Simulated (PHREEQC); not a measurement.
PHREEQC input (Pitzer model, pitzer.dat):

```
SOLUTION 1
  temp 25
  units mol/kgw
  pH 7 charge
  Cl 3.6
  K 2.1
  C(4) 0.088
  Na 0.088
  Mg 0.75
END
```

Output (species under 1e-10 mol/kgw left out):

```
Initial solution 1.

-----------------------------Solution composition------------------------------

	Elements           Molality       Moles

	C(4)              8.800e-02   8.800e-02
	Cl                3.600e+00   3.600e+00
	K                 2.100e+00   2.100e+00
	Mg                7.500e-01   7.500e-01
	Na                8.800e-02   8.800e-02

----------------------------Description of solution----------------------------

                                       pH  =   6.893      Charge balance
                                       pe  =   4.000
    Specific Conductance (µS/cm,  25°C)  = 180757
                        Density (g/cm³)  =   1.13596
                               Volume (L)  =   1.08741
                        Activity of water  =   0.880
                 Ionic strength (mol/kgw)  =   4.425e+00
                       Mass of water (kg)  =   1.000e+00
                 Total alkalinity (eq/kg)  =   8.800e-02
                       Total CO2 (mol/kg)  =   8.800e-02
                       Temperature (°C)  =  25.00
                  Electrical balance (eq)  =   4.400e-12
 Percent error, 100*(Cat-|An|)/(Cat+|An|)  =   0.00
                               Iterations  =  17
                         Gamma iterations  =   5
                      Osmotic coefficient  =   1.07217
                         Density of water  =   0.99704
                                  Total H  = 1.110880e+02
                                  Total O  = 5.576399e+01

----------------------------Distribution of species----------------------------

                                                    MacInnes  MacInnes
                                MacInnes       Log       Log       Log    mole V
   Species          Molality    Activity  Molality  Activity     Gamma  cm³/mol

   OH-             2.485e-07   6.958e-08    -6.605    -7.157    -0.553      2.67
   H+              6.105e-08   1.280e-07    -7.214    -6.893     0.322      0.00
   H2O             5.551e+01   8.799e-01     1.744    -0.056     0.000     18.07
C(4)          8.800e-02
   HCO3-           7.555e-02   3.108e-02    -1.122    -1.508    -0.386     34.01
   CO2             6.229e-03   9.924e-03    -2.206    -2.003     0.202     34.43
   MgCO3           4.735e-03   4.735e-03    -2.325    -2.325     0.000    -17.09
   CO3-2           1.487e-03   1.112e-05    -2.828    -4.954    -2.126      6.55
Cl            3.600e+00
   Cl-             3.600e+00   2.100e+00     0.556     0.322    -0.234     19.84
K             2.100e+00
   K+              2.100e+00   1.426e+00     0.322     0.154    -0.168     11.43
Mg            7.500e-01
   Mg+2            7.453e-01   5.026e-01    -0.128    -0.299    -0.171    -18.47
   MgCO3           4.735e-03   4.735e-03    -2.325    -2.325     0.000    -17.09
   MgOH+           6.767e-06   5.364e-06    -5.170    -5.271    -0.101     (0)
Na            8.800e-02
   Na+             8.800e-02   8.379e-02    -1.056    -1.077    -0.021      0.88

------------------------------Saturation indices-------------------------------

  Phase               SI** log IAP   log K(298 K,   1 atm)

  Bischofite       -4.58      0.01    4.59  MgCl2:6H2O
  Brucite          -3.73    -14.61  -10.88  Mg(OH)2
  Carnallite       -3.93      0.49    4.42  KMgCl3:6H2O
  CO2(g)           -0.54     -2.00   -1.47  CO2
  H2O(g)           -1.56     -0.06    1.50  H2O
  Halite           -2.34     -0.75    1.58  NaCl
  Kalicinite       -1.75    -11.69   -9.94  KHCO3
  Magnesite         2.58     -5.25   -7.83  MgCO3
  MgCl2_2H2O      -14.32      0.23   14.56  MgCl2:2H2O
  MgCl2_4H2O       -6.85      0.12    6.98  MgCl2:4H2O
  Nahcolite        -2.18    -12.92  -10.74  NaHCO3
  Natron           -6.84     -7.66   -0.82  Na2CO3:10H2O
  Sylvite          -0.42      0.48    0.90  KCl
  Trona            -8.76    -20.14  -11.38  Na3H(CO3)2:2H2O

**For a gas, SI = log10(fugacity). Fugacity = pressure * phi / 1 atm.
  For ideal gases, phi = 1.
```

This is a speciation only: nothing precipitates in the calculation. The solution is supersaturated, for example in Magnesite (slow to form), so a real one may precipitate; this is no full list. In brines, pH and single-ion activities rest on the MacInnes convention. Rows of some solids may be left out of the saturation table. The pe isn't typed and stays at its default of 4, so the indices of metals, sulfur and redox gases mean little.
